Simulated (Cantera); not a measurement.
Cantera run:

```python
import numpy as np
import cantera as ct

gas_names = """
    NF3 N2 N
""".split()
cond_names = """
    Ba(cr) Ba(L) BaF2(a) BaF2(b,c) BaF2(L)
""".split()


def load(file, names, dense=False):
    # The tables refer to 1 bar. Condensed volumes are neglected.
    table = {s.name: s for s in ct.Species.list_from_file(file)}
    out = []
    for n in names:
        d = dict(table[n].input_data)
        d["thermo"] = dict(d["thermo"], **{"reference-pressure": 1e5})
        if dense:
            d["equation-of-state"] = {"model": "constant-volume", "density": "1e6 g/cm^3"}
        out.append(ct.Species.from_dict(d))
    return out


species = {s.name: s for s in load("nasa_gas.yaml", gas_names) + load("nasa_condensed.yaml", cond_names)}
# Each term lists the table entries of one substance; the one whose range holds T is used.
reactions = {
    '3 Ba + 2 NF3(g) = N2(g) + 3 BaF2':
        [(-3, ['Ba(cr)', 'Ba(L)']), (-2, ['NF3']), (1, ['N2']), (3, ['BaF2(a)', 'BaF2(b,c)', 'BaF2(L)'])],
    '3 Ba + 2 NF3(g) = 2 N(g) + 3 BaF2':
        [(-3, ['Ba(cr)', 'Ba(L)']), (-2, ['NF3']), (2, ['N']), (3, ['BaF2(a)', 'BaF2(b,c)', 'BaF2(L)'])],
}


def pick(names, T):
    return next(species[n] for n in names if species[n].thermo.min_temp <= T <= species[n].thermo.max_temp)


results = []
for label, terms in reactions.items():
    print(label)
    print("     T/K   dH/kJ  dS/(J/K)   dG/kJ   log10 K")
    for T in [1125, 1150, 1175, 1200, 1225, 1250]:
        used = [(nu, pick(names, T)) for nu, names in terms]
        dH = sum(nu * s.thermo.h(T) for nu, s in used) / 1e6
        dS = sum(nu * s.thermo.s(T) for nu, s in used) / 1e3
        dG = dH - T * dS / 1e3
        logK = -dG * 1e6 / (ct.gas_constant * T * np.log(10))
        results.append((label, T, dH, dS, dG, logK, [s.name for _, s in used]))
        print(f"{T:8g} {dH:8.1f} {dS:8.1f} {dG:8.1f} {logK:8.2f}")
```

It prints:

```
3 Ba + 2 NF3(g) = N2(g) + 3 BaF2
     T/K   dH/kJ  dS/(J/K)   dG/kJ   log10 K
    1125  -3354.7   -201.3  -3128.3   145.24
    1150  -3352.1   -199.0  -3123.3   141.86
    1175  -3349.2   -196.5  -3118.3   138.62
    1200  -3346.0   -193.8  -3113.4   135.52
    1225  -3342.7   -191.1  -3108.6   132.55
    1250  -3339.3   -188.3  -3103.9   129.70
3 Ba + 2 NF3(g) = 2 N(g) + 3 BaF2
     T/K   dH/kJ  dS/(J/K)   dG/kJ   log10 K
    1125  -2400.6    -71.6  -2320.1   107.72
    1150  -2397.7    -69.1  -2318.3   105.30
    1175  -2394.6    -66.4  -2316.6   102.98
    1200  -2391.3    -63.6  -2315.0   100.77
    1225  -2387.8    -60.7  -2313.5    98.65
    1250  -2384.1    -57.7  -2312.0    96.61
```

Cantera with NASA thermochemical tables; ideal gases at 1 bar, condensed phases pure. Condensed species are held in their standard states even where they would react or evaporate.
